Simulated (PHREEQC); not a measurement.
PHREEQC input (ion-association model, wateq4f.dat):

```
SOLUTION_SPECIES
  PO4-3 + 3H+ = H3PO4  # constants of phreeqc.dat
    -log_k 21.721
    -delta_h -10.1 kJ
SOLUTION 1
  temp 32
  units mol/kgw
  pH 7 charge
  F 0.0054
  Si 0.00035
  S(6) 0.28
  P 0.099
END
```

Output (species under 1e-10 mol/kgw left out):

```
Initial solution 1.

-----------------------------Solution composition------------------------------

	Elements           Molality       Moles

	F                 5.400e-03   5.400e-03
	P                 9.900e-02   9.900e-02
	S(6)              2.800e-01   2.800e-01
	Si                3.500e-04   3.500e-04

----------------------------Description of solution----------------------------

                                       pH  =   0.618      Charge balance
                                       pe  =   4.000
                        Activity of water  =   0.988
                 Ionic strength (mol/kgw)  =   3.377e-01
                       Mass of water (kg)  =   1.000e+00
                 Total alkalinity (eq/kg)  =  -6.644e-01
                       Temperature (°C)  =  32.00
                  Electrical balance (eq)  =   1.212e-15
 Percent error, 100*(Cat-|An|)/(Cat+|An|)  =   0.00
                               Iterations  =  12
                                  Total H  = 1.118760e+02
                                  Total O  = 5.702352e+01

----------------------------Distribution of species----------------------------

                                               Log       Log       Log    mole V
   Species          Molality    Activity  Molality  Activity     Gamma  cm³/mol

   H+              3.108e-01   2.411e-01    -0.508    -0.618    -0.110      0.00
   H2O             5.551e+01   9.882e-01     1.744    -0.005     0.000     18.11
F             5.400e-03
   HF              5.117e-03   5.531e-03    -2.291    -2.257     0.034     (0)
   H2F2            5.712e-05   6.174e-05    -4.243    -4.209     0.034     (0)
   SiF6-2          2.454e-05   5.980e-06    -4.610    -5.223    -0.613     (0)
   F-              2.035e-05   1.346e-05    -4.691    -4.871    -0.180     (0)
   HF2-            4.534e-07   2.998e-07    -6.344    -6.523    -0.180     (0)
P             9.900e-02
   H3PO4           9.525e-02   1.029e-01    -1.021    -0.987     0.034     (0)
   H2PO4-          3.754e-03   2.673e-03    -2.426    -2.573    -0.148     (0)
   HPO4-2          2.934e-09   7.150e-10    -8.533    -9.146    -0.613     (0)
S(6)          2.800e-01
   HSO4-           2.531e-01   1.746e-01    -0.597    -0.758    -0.161     (0)
   SO4-2           2.694e-02   6.366e-03    -1.570    -2.196    -0.627     (0)
Si            3.500e-04
   H4SiO4          3.255e-04   3.518e-04    -3.487    -3.454     0.034     (0)
   SiF6-2          2.454e-05   5.980e-06    -4.610    -5.223    -0.613     (0)

------------------------------Saturation indices-------------------------------

  Phase               SI** log IAP   log K(305 K,   1 atm)

  Chalcedony        0.03     -3.44   -3.47  SiO2
  Cristobalite      0.05     -3.44   -3.49  SiO2
  H2(g)            -9.24    -12.42   -3.18  H2
  H2O(g)           -1.34     -0.01    1.33  H2O
  O2(g)           -62.41    -65.35   -2.94  O2
  Quartz            0.44     -3.44   -3.88  SiO2
  Silicagel        -0.50     -3.44   -2.94  SiO2
  SiO2(a)          -0.79     -3.44   -2.66  SiO2

**For a gas, SI = log10(fugacity). Fugacity = pressure * phi / 1 atm.
  For ideal gases, phi = 1.
```

No solid was allowed to form. Saturation is exceeded, for instance for Quartz (slow to form); the values hold only as long as no solid forms. H3PO4, which wateq4f.dat lacks, is added to it with the constant of phreeqc.dat. SiF6-2 is the database's only silicon fluoride. Rows of some solids may be left out of the saturation table. The pe isn't typed and stays at its default of 4, so the indices of metals, sulfur and redox gases mean little. Solids whose constants lack an enthalpy keep their 25 °C log K in the table.
